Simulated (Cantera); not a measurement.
A Cantera script and what it prints.

```python
import numpy as np
import cantera as ct

gas_names = """
    TiCL3 C2H2,acetylene CHCL3
""".split()
cond_names = """
    Ti(a) Ti(b) Ti(L)
""".split()


# ... load() reads the species with a 1 bar reference pressure and builds the phases ...
species = {s.name: s for s in load("nasa_gas.yaml", gas_names) + load("nasa_condensed.yaml", cond_names)}
# Each term lists the table entries of one substance; the one whose range holds T is used.
reactions = {
    '2 TiCl3(g) + C2H2(g) = 2 CHCl3(g) + 2 Ti':
        [(-2, ['TiCL3']), (-1, ['C2H2,acetylene']), (2, ['CHCL3']), (2, ['Ti(a)', 'Ti(b)', 'Ti(L)'])],
}


def pick(names, T):
    return next(species[n] for n in names if species[n].thermo.min_temp <= T <= species[n].thermo.max_temp)


results = []
for label, terms in reactions.items():
    print(label)
    print("     T/K   dH/kJ  dS/(J/K)   dG/kJ   log10 K")
    for T in [2225, 2250, 2275, 2300, 2325, 2350, 2375, 2400]:
        used = [(nu, pick(names, T)) for nu, names in terms]
        dH = sum(nu * s.thermo.h(T) for nu, s in used) / 1e6
        dS = sum(nu * s.thermo.s(T) for nu, s in used) / 1e3
        dG = dH - T * dS / 1e3
        logK = -dG * 1e6 / (ct.gas_constant * T * np.log(10))
        results.append((label, T, dH, dS, dG, logK, [s.name for _, s in used]))
        print(f"{T:8g} {dH:8.1f} {dS:8.1f} {dG:8.1f} {logK:8.2f}")
```

Result:

```
2 TiCl3(g) + C2H2(g) = 2 CHCl3(g) + 2 Ti
     T/K   dH/kJ  dS/(J/K)   dG/kJ   log10 K
    2225    720.3   -136.7   1024.4   -24.05
    2250    721.5   -136.1   1027.8   -23.86
    2275    722.7   -135.6   1031.2   -23.68
    2300    724.0   -135.1   1034.6   -23.50
    2325    725.2   -134.5   1038.0   -23.32
    2350    726.4   -134.0   1041.3   -23.15
    2375    727.7   -133.5   1044.7   -22.98
    2400    728.9   -133.0   1048.0   -22.81
```

Standard-state values (1 bar) from the NASA 1993 polynomials, evaluated with Cantera. Condensed species are held in their standard states even where they would react or evaporate.
